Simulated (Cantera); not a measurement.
# Reactions in the system Cl-H-Li-N

Standard-state values (1 bar) from the NASA 1993 polynomials, evaluated with Cantera. Values are per mole of reaction as written; species without (g) are pure solids or liquids, kept so even where they would boil at 1 bar.

Li(g) + NH₄Cl ⇌ 2 H₂(g) + N(g) + LiCl(g)

| T (K) | ΔH° (kJ) | ΔS° (J/K) | ΔG° (kJ) | log10 K |
|---|---|---|---|---|
| 400 | 432.0 | 393.2 | 274.7 | -35.87 |
| 475 | 427.3 | 382.9 | 245.4 | -26.99 |
| 550 | 427.5 | 383.3 | 216.7 | -20.58 |
| 625 | 427.1 | 382.6 | 188.0 | -15.71 |
| 700 | 426.1 | 381.1 | 159.3 | -11.89 |
| 775 | 424.5 | 379.0 | 130.8 | -8.82 |
